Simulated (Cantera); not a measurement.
Standard-state values (1 bar) from the NASA 1993 polynomials, evaluated with Cantera. Values are per mole of reaction as written; species without (g) are pure solids or liquids, kept so even where they would boil at 1 bar.

2 F(g) + SrO → O(g) + SrF2

| T (K) | ΔH° (kJ) | ΔS° (J/K) | ΔG° (kJ) | log10 K | condensed phases |
|---|---|---|---|---|---|
| 300 | ? | ? | ? | ? | SrO(s), SrF2(s) |
| 1675 | -506.8 | -107.5 | -326.7 | 10.19 | SrO(s), SrF2(s) |
| 1725 | ? | ? | ? | ? | SrO(s), SrF2(s) |
| 1775 | ? | ? | ? | ? | SrO(s), SrF2(l) |
| 1825 | -473.0 | -88.2 | -312.1 | 8.93 | SrO(s), SrF2(l) |
| 1875 | -472.2 | -87.7 | -307.7 | 8.57 | SrO(s), SrF2(l) |
| 1925 | ? | ? | ? | ? | SrO(s), SrF2(l) |
| 1975 | -470.7 | -86.9 | -299.0 | 7.91 | SrO(s), SrF2(l) |
| 2025 | -469.9 | -86.6 | -294.6 | 7.60 | SrO(s), SrF2(l) |

Q: What belongs in the gaps?

A: 
- 300, ΔH° (kJ): -534.9
- 300, ΔS° (J/K): -129.6
- 300, ΔG° (kJ): -496.1
- 300, log10 K: 86.37
- 1725, ΔH° (kJ): -504.6
- 1725, ΔS° (J/K): -106.2
- 1725, ΔG° (kJ): -321.4
- 1725, log10 K: 9.73
- 1775, ΔH° (kJ): -473.8
- 1775, ΔS° (J/K): -88.6
- 1775, ΔG° (kJ): -316.5
- 1775, log10 K: 9.31
- 1925, ΔH° (kJ): -471.4
- 1925, ΔS° (J/K): -87.3
- 1925, ΔG° (kJ): -303.3
- 1925, log10 K: 8.23
